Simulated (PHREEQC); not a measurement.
## Brine (model solution)

Make-up at 25 °C: 16 mmol/kgw KCl, 170 mmol/kgw SrCl2 and 0.0055 mmol/kgw H4SiO4. Closed to the air; pH follows from the charge balance.

Computed with PHREEQC (ion-association model, phreeqc.dat).

Each row changes one thing in this solution. This is a speciation only: nothing precipitates in the calculation.

| case | pH | ionic strength (mol/kgw) | SI of Quartz (SiO2) |
|---|---|---|---|
| as made | 6.90 | 0.526 | -1.22 |
| SrCl2 replaced by BaCl2 at the same molality | 6.92 | 0.526 | -1.22 |
| H4SiO4 from 5.5e-06 to 2.75e-05 mol/kgw | 6.85 | 0.526 | -0.52 |
| KCl replaced by MnCl2 at the same molality | 6.51 | 0.549 | -1.22 |
| KCl replaced by K2SO4 at the same molality | 6.93 | 0.520 | -1.22 |
| diluted 2-fold with water | 6.93 | 0.263 | -1.55 |
| 0.21 mol/kgw HCl added | 0.80 | 0.736 | -1.19 |

The ionic strength passes 0.7 mol/kgw, the rough limit of the ion-association models, in 0.21 mol/kgw HCl added. Some of these states are supersaturated (in Celestite, for instance).
